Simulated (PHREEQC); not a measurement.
A solution holds 46 mmol/kgw Zn(NO3)2, 0.66 mmol/kgw K2SO4 and 1 mmol/kgw BaCl2, at 37 °C. Closed to the air; pH follows from the charge balance.

Computed with PHREEQC (ion-association model, phreeqc.dat).

```
Quantity                     Result
--------------------  -------------
pH                             5.19
ionic strength        0.141 mol/kgw
specific conductance    11400 µS/cm
density                 1.001 g/cm³
```

```csv
species,molality,activity,log γ
NO3-,0.0920,0.0662,-0.143
Zn+2,0.0455,0.0150,-0.483
Cl-,0.00187,0.00138,-0.133
K+,0.00132,0.000968,-0.134
Ba+2,0.000986,0.000310,-0.502
ZnSO4,0.000351,0.000363,0.014
SO4-2,0.000292,9.47e-5,-0.489
```

No solid was allowed to form. The solution is supersaturated, for example in Barite, so a real one may precipitate; this is no full list. Species that the database lacks are ignored. Constants without temperature data keep their 25 °C values here.
